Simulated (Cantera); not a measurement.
Cantera run:

```python
import numpy as np
import cantera as ct

gas_names = """
    C CN CO CO2 C2 CCN CNC C2N2 C2O C3 C3O2 C4 C4N2 C5 N NCO NO NO2 NO3 N2 N2O O O2 O3 Si SiC SiC2 SiN
    SiO SiO2 Si2 Si2C Si2N Si3
""".split()
cond_names = """
    C(gr) Si(cr) Si(L) SiC(b) SiO2(Lqz) SiO2(hqz) SiO2(L) Si2N2O(s) Si3N4(a)
""".split()


# ... load() reads the species with a 1 bar reference pressure and builds the phases ...
atoms = {
    'SiC': {'Si': 1, 'C': 1},
    'CO2': {'C': 1, 'O': 2},
    'N2': {'N': 2},
}
top_T = {'C(gr)': 4500, 'SiC(b)': 3050, 'Si2N2O(s)': 2100, 'Si3N4(a)': 2400}  # K; cautious upper limits of use, not melting points


# ... equilibrate(T, P, feed) seeds the gas with the atoms and calls Mixture.equilibrate('TP', solver="vcs", rtol=1e-11, max_steps=5000) ...
results = []
feed = {'SiC': 1, 'CO2': 2.4, 'N2': 32}  # mol
P = 101325  # Pa
for T in [925, 1025, 1125, 1225, 1325, 1425, 1525, 1625, 1725, 1825, 1925, 2025, 2125]:
    mix = equilibrate(T, P, feed)
    results.append((T, P, feed, dict(zip(mix.species_names, mix.species_moles))))
    x = sorted(zip(gas.X, gas.species_names), reverse=True)
    print(f"T = {T:g} K  P = {P:g} Pa  gas = {mix.phase_moles(0):.4g} mol")
    print("   x: " + "  ".join(f"{s} {v:.3e}" for v, s in x if v > 1e-06))
    print("   condensed (mol): " + ("  ".join(f"{mix.phase(i).name} {mix.phase_moles(i):.4g}"
          for i in range(1, mix.n_phases) if mix.phase_moles(i) > 1e-12) or "none"))
```

Output:

```
T = 925 K  P = 101325 Pa  gas = 34.43 mol
   x: N2 9.295e-01  CO 5.965e-02  CO2 1.084e-02
   condensed (mol): C(gr) 0.9732  SiO2(hqz) 1
T = 1025 K  P = 101325 Pa  gas = 34.73 mol
   x: N2 9.214e-01  CO 7.654e-02  CO2 2.042e-03
   condensed (mol): C(gr) 0.6709  SiO2(hqz) 1
T = 1125 K  P = 101325 Pa  gas = 34.79 mol
   x: N2 9.199e-01  CO 7.974e-02  CO2 3.766e-04
   condensed (mol): C(gr) 0.6131  SiO2(hqz) 1
T = 1225 K  P = 101325 Pa  gas = 34.8 mol
   x: N2 9.196e-01  CO 8.029e-02  CO2 8.747e-05
   condensed (mol): C(gr) 0.603  SiO2(hqz) 1
T = 1325 K  P = 101325 Pa  gas = 34.8 mol
   x: N2 9.196e-01  CO 8.041e-02  CO2 2.530e-05
   condensed (mol): C(gr) 0.6009  SiO2(hqz) 1
T = 1425 K  P = 101325 Pa  gas = 35.2 mol
   x: N2 9.034e-01  CO 9.656e-02  CO2 2.685e-05
   condensed (mol): SiO2(hqz) 0.5994  Si2N2O(s) 0.2003
T = 1525 K  P = 101325 Pa  gas = 35.2 mol
   x: N2 9.034e-01  CO 9.656e-02  CO2 2.826e-05  SiO 4.370e-06
   condensed (mol): SiO2(hqz) 0.5993  Si2N2O(s) 0.2003
T = 1625 K  P = 101325 Pa  gas = 35.2 mol
   x: N2 9.034e-01  CO 9.656e-02  SiO 4.947e-05  CO2 2.963e-05
   condensed (mol): SiO2(hqz) 0.5987  Si2N2O(s) 0.1998
T = 1725 K  P = 101325 Pa  gas = 35.22 mol
   x: N2 9.030e-01  CO 9.651e-02  SiO 4.179e-04  CO2 3.075e-05
   condensed (mol): SiO2(L) 0.5944  Si2N2O(s) 0.1955
T = 1825 K  P = 101325 Pa  gas = 35.33 mol
   x: N2 9.010e-01  CO 9.621e-02  SiO 2.753e-03  CO2 3.123e-05
   condensed (mol): SiO2(L) 0.5668  Si2N2O(s) 0.168
T = 1925 K  P = 101325 Pa  gas = 35.91 mol
   x: N2 8.905e-01  CO 9.465e-02  SiO 1.483e-02  CO2 3.112e-05
   condensed (mol): SiO2(L) 0.4217  Si2N2O(s) 0.0228
T = 2025 K  P = 101325 Pa  gas = 36 mol
   x: N2 8.888e-01  CO 9.431e-02  SiO 1.679e-02  CO2 1.255e-04
   condensed (mol): SiO2(L) 0.3955
T = 2125 K  P = 101325 Pa  gas = 36.02 mol
   x: N2 8.885e-01  CO 9.392e-02  SiO 1.714e-02  CO2 4.829e-04  SiO2 1.907e-06
   condensed (mol): SiO2(L) 0.3825
```

These are equilibrium values from Cantera (NASA tables, ideal gas, pure condensed phases), not measurements of a reactor. N2 is the only nitrogen source here; it is nearly inert below about 1500 K, so the nitride shown seldom forms there in practice. Mutual solubility and eutectic melting of coexisting phases are not modelled. The tables hold silica as quartz up to 1696 K and as liquid above; real silica turns to tridymite and cristobalite and melts near 1996 K.
